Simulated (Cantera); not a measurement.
# Reactions in the system Cl-O-Ti

Standard-state values (1 bar) from the NASA 1993 polynomials, evaluated with Cantera. Values are per mole of reaction as written; species without (g) are pure solids or liquids, kept so even where they would boil at 1 bar. TiO: taken at fixed stoichiometry.

TiO + TiCl4(g) ⇌ TiOCl2(g) + TiCl2

```csv
T (K),ΔH° (kJ),ΔS° (J/K),ΔG° (kJ),log10 K
300,244.8,18.7,239.2,-41.65
650,246.0,21.5,232.0,-18.65
800,246.3,22.0,228.8,-14.94
950,246.6,22.3,225.4,-12.40
1100,246.9,22.5,222.1,-10.55
1250,247.1,22.8,218.7,-9.14
```
